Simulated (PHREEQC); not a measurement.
0.16 g of hydrous ferric oxide (600 m²/g; 0.2 weak and 0.005 strong sites per Fe, Dzombak-Morel constants, diffuse double layer) in 1 kg of water with 0.3 mol/kgw of an inert sodium salt and 9.3e-05 mol/kgw CdCl2, at 25 °C; the pH is set by adding NaOH or the inert anion's acid. Oxygen is held at 0.21 atm. CO2 from the air is kept out. Precipitation was switched off in this run.

The series has 13 steps of pH, from 4 to 10.

The numbers come from PHREEQC with the ion-association model, wateq4f.dat.

### Question
Near which pH is half of the Cd sorbed, and on which side is more sorbed?

### Answer
Near pH 7.5, with more sorbed at higher pH.

### Question
At which pH does the surface charge pass through zero?

### Answer
Near pH 8.7.

Species that the database lacks are ignored.
